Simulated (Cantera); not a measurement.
Input (Python, Cantera) and output of one run.

```python
import numpy as np
import cantera as ct

gas_names = """
    C CF CF2 CF3 CF4 CH CHF3 CH2 CH2F2 CH3 CH3F CH4 C2 C2F2 C2F4 C2H C2HF C2H2,acetylene C2H2,vinylidene
    C2H3,vinyl C2H4 C2H5 C2H6 C3 C3H3,propargyl C3H4,allene C3H4,propyne C3H4,cyclo- C3H5,allyl
    C3H6,propylene C3H6,cyclo- C3H7,n-propyl C3H7,i-propyl C3H8 C4 C4H2 C4H4,1,3-cyclo- C4H6,butadiene
    C4H6,2-butyne C4H6,cyclo- C4H8,1-butene C4H8,cis2-buten C4H8,tr2-butene C4H8,isobutene C4H8,cyclo-
    C4H9,n-butyl C4H9,i-butyl C4H9,s-butyl C4H9,t-butyl C4H10,isobutane C4H10,n-butane C5 C5H6,1,3cyclo-
    C5H8,cyclo- C5H10,1-pentene C5H10,cyclo- C5H11,pentyl C5H11,t-pentyl C5H12,n-pentane C5H12,i-pentane
    CH3C(CH3)2CH3 C6H2 C6H5,phenyl C6H6 C6H10,cyclo- C6H12,1-hexene C6H12,cyclo- C6H13,n-hexyl
    C7H7,benzyl C7H8 C7H14,1-heptene C7H15,n-heptyl C7H16,n-heptane C8H8,styrene C8H10,ethylbenz
    C8H16,1-octene C8H17,n-octyl C8H18,isooctane C8H18,n-octane C9H19,n-nonyl C10H8,naphthale
    C10H21,n-decyl C12H9,o-bipheny C12H10,bipheny F F2 H HF H2 H2F2 H3F3 H4F4 H5F5 H6F6 H7F7 Si SiC SiC2
    SiC4H12 SiF SiF2 SiF3 SiF4 SiH SiHF3 SiH2 SiH2F2 SiH3 SiH3F SiH4 Si2 Si2C Si3
""".split()
cond_names = """
    C(gr) C6H6(L) C7H8(L) C8H18(L),n-octa Si(cr) Si(L) SiC(b)
""".split()


def load(file, names, dense=False):
    # The tables refer to 1 bar. Condensed volumes are neglected.
    table = {s.name: s for s in ct.Species.list_from_file(file)}
    out = []
    for n in names:
        d = dict(table[n].input_data)
        d["thermo"] = dict(d["thermo"], **{"reference-pressure": 1e5})
        if dense:
            d["equation-of-state"] = {"model": "constant-volume", "density": "1e6 g/cm^3"}
        out.append(ct.Species.from_dict(d))
    return out


gas = ct.Solution(thermo="ideal-gas", species=load("nasa_gas.yaml", gas_names))
cond = {s.name: ct.Solution(thermo="fixed-stoichiometry", species=[s], name=s.name)
        for s in load("nasa_condensed.yaml", cond_names, dense=True)}
atoms = {
    'CH3F': {'C': 1, 'H': 3, 'F': 1},
    'Si': {'Si': 1},
}
top_T = {'C(gr)': 4500, 'SiC(b)': 3050}  # K; cautious upper limits of use, not melting points


def equilibrate(T, P, feed):
    n = {}
    for name, mol in feed.items():
        for a, k in atoms[name].items():
            n[a] = n.get(a, 0.0) + k * mol
    gas.TPX = T, P, n
    mass = sum(n.values()) * gas.mean_molecular_weight
    gas.equilibrate("TP")
    valid = [c for c in cond.values() if c.min_temp <= T <= top_T.get(c.name, c.max_temp)]
    mix = ct.Mixture([(gas, mass / gas.mean_molecular_weight)] + [(c, 0.0) for c in valid])
    mix.T, mix.P = T, P
    mix.equilibrate("TP", solver="vcs", rtol=1e-11, max_steps=5000)
    return mix


results = []
feed = {'CH3F': 1, 'Si': 0.017}  # mol
T = 973  # K
P = 3.3  # Pa
mix = equilibrate(T, P, feed)
results.append((T, P, feed, dict(zip(mix.species_names, mix.species_moles))))
print(gas.report(threshold=1e-06))
for i in range(1, mix.n_phases):
    print(f"{mix.phase(i).name:16s} {mix.phase_moles(i):12.5e} mol")
```

It prints:

```
       temperature   973 K
          pressure   3.3 Pa
           density   4.6283e-06 kg/m^3
  mean mol. weight   11.346 kg/kmol
   phase of matter   gas

                          1 kg             1 kmol
                     ---------------   ---------------
          enthalpy       -1.0728e+07       -1.2172e+08  J
   internal energy       -1.1441e+07       -1.2981e+08  J
           entropy             24631        2.7947e+05  J/K
    Gibbs function       -3.4694e+07       -3.9365e+08  J
 heat capacity c_p            2708.1             30727  J/K
 heat capacity c_v            1975.3             22413  J/K

                      mass frac. Y      mole frac. X     chem. pot. / RT
                     ---------------   ---------------   ---------------
               CH4        1.6303e-06         1.153e-06             -58.3
                HF           0.82871              0.47           -67.384
                H2          0.092646           0.52143           -28.408
              SiF4          0.078637         0.0085729           -253.79
     [ +109 minor]        2.1192e-07        1.6278e-07

C(gr)             9.99998e-01 mol
Si(cr)            0.00000e+00 mol
SiC(b)            0.00000e+00 mol
```

Equilibrium computed with Cantera from the NASA thermochemical tables; the gas is ideal and each condensed phase is pure.
